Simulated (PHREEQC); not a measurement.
PHREEQC input (ion-association model, phreeqc.dat):

```
SOLUTION_MASTER_SPECIES
  Tma  Tma+  0  Tma  74.145  # tetramethylammonium, taken as a free cation
SOLUTION_SPECIES
  Tma+ = Tma+
    -log_k 0
    -gamma 4.0 0
SOLUTION 1
  temp 25
  units mmol/kgw
  pH 7 charge
  P 2.2
  K 6.6
  F 1
  Tma 1
END
```

Output (species under 1e-08 mol/kgw left out):

```
Initial solution 1.

-----------------------------Solution composition------------------------------

	Elements           Molality       Moles

	F                 1.000e-03   1.000e-03
	K                 6.600e-03   6.600e-03
	P                 2.200e-03   2.200e-03
	Tma               1.000e-03   1.000e-03

----------------------------Description of solution----------------------------

                                       pH  =  11.237      Charge balance
                                       pe  =   4.000
    Specific Conductance (µS/cm,  25°C)  = 1076
                        Density (g/cm³)  =   0.99758
                               Volume (L)  =   1.00302
                        Activity of water  =   1.000
                 Ionic strength (mol/kgw)  =   1.028e-02
                       Mass of water (kg)  =   1.000e+00
                 Total alkalinity (eq/kg)  =   4.400e-03
                       Temperature (°C)  =  25.00
                  Electrical balance (eq)  =  -6.637e-13
 Percent error, 100*(Cat-|An|)/(Cat+|An|)  =  -0.00
                               Iterations  =  11
                                  Total H  = 1.110163e+02
                                  Total O  = 5.551696e+01

----------------------------Distribution of species----------------------------

                                               Log       Log       Log    mole V
   Species          Molality    Activity  Molality  Activity     Gamma  cm³/mol

   OH-             1.943e-03   1.747e-03    -2.711    -2.758    -0.046     -4.03
   H2O             5.551e+01   9.998e-01     1.744    -0.000     0.000     18.07
F             1.000e-03
   F-              1.000e-03   8.988e-04    -3.000    -3.046    -0.046     -1.25
K             6.600e-03
   K+              6.584e-03   5.920e-03    -2.182    -2.228    -0.046      9.07
   KHPO4-          1.636e-05   1.479e-05    -4.786    -4.830    -0.044     38.19
P             2.200e-03
   HPO4-2          1.927e-03   1.281e-03    -2.715    -2.892    -0.177      6.97
   PO4-3           2.566e-04   9.969e-05    -3.591    -4.001    -0.411    -22.66
   KHPO4-          1.636e-05   1.479e-05    -4.786    -4.830    -0.044     38.19
   H2PO4-          1.322e-07   1.195e-07    -6.879    -6.923    -0.044     33.28
Tma           1.000e-03
   Tma+            1.000e-03   9.003e-04    -3.000    -3.046    -0.046     (0)

------------------------------Saturation indices-------------------------------

  Phase               SI** log IAP   log K(298 K,   1 atm)

  H2(g)           -30.52    -33.62   -3.10  H2
  H2O(g)           -1.50     -0.00    1.50  H2O
  O2(g)           -22.24    -25.13   -2.89  O2

**For a gas, SI = log10(fugacity). Fugacity = pressure * phi / 1 atm.
  For ideal gases, phi = 1.
```

No solid was allowed to form. (CH3)4N+ isn't in the database: it is added as a free cation with an ion size of 4 Å. Rows of some solids may be left out of the saturation table. The pe isn't typed and stays at its default of 4, so the indices of metals, sulfur and redox gases mean little. The printed conductance leaves out ions that have no diffusion coefficient in the database.
